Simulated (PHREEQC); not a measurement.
# Silver or lead bath: speciation

Consider water at 25 °C with 0.02 mol PbCl2 and 0.00094 mol HBF4 per kg of water. Closed to the air; pH follows from the charge balance.

The numbers come from PHREEQC with the ion-association model, wateq4f.dat.

Give the saturation index SI = log(IAP/K) of Pb(OH)2 (Pb(OH)2), Cotunnite (PbCl2), PbF2 (PbF2), Matlockite (PbClF), before anything precipitates. Which could form?

Pb(OH)2 -4.58; Cotunnite -0.63; PbF2 -0.92; Matlockite +2.55. Supersaturated: Matlockite. (pH 2.90.)

Real BF4- forms and hydrolyses slowly; the run takes it at equilibrium.

A positive SI says that a solid can form, not how fast.
